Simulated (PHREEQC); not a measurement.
PHREEQC input (ion-association model, wateq4f.dat):

```
SOLUTION 1
  temp 20
  units mol/kgw
  pH 7 charge
  N(5) 0.022
  S(6) 0.0048
  Zn 0.0048
END
```

Output (species under 1e-10 mol/kgw left out):

```
Initial solution 1.

-----------------------------Solution composition------------------------------

	Elements           Molality       Moles

	N(5)              2.200e-02   2.200e-02
	S(6)              4.800e-03   4.800e-03
	Zn                4.800e-03   4.800e-03

----------------------------Description of solution----------------------------

                                       pH  =   1.760      Charge balance
                                       pe  =   4.000
                        Activity of water  =   0.999
                 Ionic strength (mol/kgw)  =   3.486e-02
                       Mass of water (kg)  =   1.000e+00
                 Total alkalinity (eq/kg)  =  -2.200e-02
                       Temperature (°C)  =  20.00
                  Electrical balance (eq)  =   1.005e-14
 Percent error, 100*(Cat-|An|)/(Cat+|An|)  =   0.00
                               Iterations  =   9
                                  Total H  = 1.110344e+02
                                  Total O  = 5.559142e+01

----------------------------Distribution of species----------------------------

                                               Log       Log       Log    mole V
   Species          Molality    Activity  Molality  Activity     Gamma  cm³/mol

   H+              1.998e-02   1.736e-02    -1.699    -1.760    -0.061      0.00
   H2O             5.551e+01   9.991e-01     1.744    -0.000     0.000     18.05
N(5)          2.200e-02
   NO3-            2.200e-02   1.831e-02    -1.658    -1.737    -0.080     (0)
S(6)          4.800e-03
   SO4-2           2.194e-03   1.124e-03    -2.659    -2.949    -0.291     (0)
   HSO4-           2.022e-03   1.705e-03    -2.694    -2.768    -0.074     (0)
   ZnSO4           5.623e-04   5.668e-04    -3.250    -3.247     0.003     (0)
   Zn(SO4)2-2      1.067e-05   5.384e-06    -4.972    -5.269    -0.297     (0)
Zn            4.800e-03
   Zn+2            4.227e-03   2.237e-03    -2.374    -2.650    -0.276     (0)
   ZnSO4           5.623e-04   5.668e-04    -3.250    -3.247     0.003     (0)
   Zn(SO4)2-2      1.067e-05   5.384e-06    -4.972    -5.269    -0.297     (0)
   ZnOH+           1.139e-10   9.598e-11    -9.944   -10.018    -0.074     (0)

------------------------------Saturation indices-------------------------------

  Phase               SI** log IAP   log K(293 K,   1 atm)

  Bianchite        -3.84     -5.60   -1.76  ZnSO4:6H2O
  Goslarite        -3.60     -5.60   -2.00  ZnSO4:7H2O
  H2(g)           -11.52    -14.65   -3.13  H2
  H2O(g)           -1.64     -0.00    1.64  H2O
  O2(g)           -61.87    -64.72   -2.85  O2
  Zincite(c)      -10.54      0.87   11.41  ZnO
  Zincosite        -8.85     -5.60    3.25  ZnSO4
  Zn(NO3)2:6H2O    -9.50     -6.13    3.37  Zn(NO3)2:6H2O
  Zn(OH)2-a       -11.58      0.87   12.45  Zn(OH)2
  Zn(OH)2-b       -10.88      0.87   11.75  Zn(OH)2
  Zn(OH)2-c       -11.33      0.87   12.20  Zn(OH)2
  Zn(OH)2-e       -10.63      0.87   11.50  Zn(OH)2
  Zn(OH)2-g       -10.84      0.87   11.71  Zn(OH)2
  Zn2(OH)2SO4     -12.23     -4.73    7.50  Zn2(OH)2SO4
  Zn3O(SO4)2      -30.12    -10.33   19.80  ZnO:2ZnSO4
  Zn4(OH)6SO4     -31.39     -2.99   28.40  Zn4(OH)6SO4
  ZnMetal         -36.87    -10.65   26.22  Zn
  ZnO(a)          -10.44      0.87   11.31  ZnO
  ZnSO4:H2O        -5.16     -5.60   -0.44  ZnSO4:H2O

**For a gas, SI = log10(fugacity). Fugacity = pressure * phi / 1 atm.
  For ideal gases, phi = 1.
```

No solid was allowed to form. Rows of some solids may be left out of the saturation table. The pe isn't typed and stays at its default of 4, so the indices of metals, sulfur and redox gases mean little.
